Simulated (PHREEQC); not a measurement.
PHREEQC input (ion-association model, phreeqc.dat):

```
SOLUTION 1
  temp 20
  pressure 300
  units mol/kgw
  pH 7 charge
  Cl 0.132
  Mg 0.011
  C(4) 9.2e-06
  K 0.11
END
```

Output (species under 1e-12 mol/kgw left out):

```
Initial solution 1.

-----------------------------Solution composition------------------------------

	Elements           Molality       Moles

	C(4)              9.200e-06   9.200e-06
	Cl                1.320e-01   1.320e-01
	K                 1.100e-01   1.100e-01
	Mg                1.100e-02   1.100e-02

----------------------------Description of solution----------------------------

                                       pH  =   5.678      Charge balance
                                       pe  =   4.000
    Specific Conductance (µS/cm,  20°C)  = 13942
                        Density (g/cm³)  =   1.01758
                               Volume (L)  =   0.99181
                        Activity of water  =   0.996
                 Ionic strength (mol/kgw)  =   1.430e-01
                       Mass of water (kg)  =   1.000e+00
                 Total alkalinity (eq/kg)  =  -2.037e-16
                       Total CO2 (mol/kg)  =   9.200e-06
                       Temperature (°C)  =  20.00
                           Pressure (atm)  = 300.00
                  Electrical balance (eq)  =   2.048e-16
 Percent error, 100*(Cat-|An|)/(Cat+|An|)  =   0.00
                               Iterations  =   7
                                  Total H  = 1.110124e+02
                                  Total O  = 5.550624e+01

----------------------------Distribution of species----------------------------

                                               Log       Log       Log    mole V
   Species          Molality    Activity  Molality  Activity     Gamma  cm³/mol

   H+              2.576e-06   2.098e-06    -5.589    -5.678    -0.089      0.00
   OH-             5.659e-09   4.180e-09    -8.247    -8.379    -0.132     -2.46
   H2O             5.551e+01   9.957e-01     1.744    -0.002     0.000     17.81
C(4)          9.200e-06
   CO2             6.636e-06   6.858e-06    -5.178    -5.164     0.014     34.08
   HCO3-           2.443e-06   1.883e-06    -5.612    -5.725    -0.113     25.17
   MgHCO3+         1.208e-07   9.038e-08    -6.918    -7.044    -0.126      6.51
   MgCO3           1.765e-10   1.824e-10    -9.753    -9.739     0.014    -14.93
   CO3-2           1.498e-10   5.292e-11    -9.824   -10.276    -0.452     -1.88
Cl            1.320e-01
   Cl-             1.320e-01   9.838e-02    -0.879    -1.007    -0.128     18.41
K             1.100e-01
   K+              1.100e-01   8.166e-02    -0.959    -1.088    -0.129     10.06
Mg            1.100e-02
   Mg+2            1.100e-02   4.182e-03    -1.959    -2.379    -0.420    -18.65
   MgHCO3+         1.208e-07   9.038e-08    -6.918    -7.044    -0.126      6.51
   MgOH+           5.731e-09   4.505e-09    -8.242    -8.346    -0.104     (0)
   MgCO3           1.765e-10   1.824e-10    -9.753    -9.739     0.014    -14.93

------------------------------Saturation indices-------------------------------

  Phase               SI** log IAP   log K(293 K, 300 atm)

  CO2(g)           -3.57     -5.16   -1.59  CO2
  H2(g)           -19.40    -22.64   -3.24  H2
  H2O(g)           -1.54     -0.00    1.54  H2O
  O2(g)           -46.01    -49.02   -3.01  O2
  Sylvite          -3.02     -2.10    0.92  KCl

**For a gas, SI = log10(fugacity). Fugacity = pressure * phi / 1 atm.
  For ideal gases, phi = 1.
```

This is a speciation only: nothing precipitates in the calculation. Under pressure, the constants of complexes without a molar volume in the database are unreliable. Rows of some solids may be left out of the saturation table. The pe isn't typed and stays at its default of 4, so the indices of metals, sulfur and redox gases mean little. Solids without a molar volume get a wrong pressure term in the table.
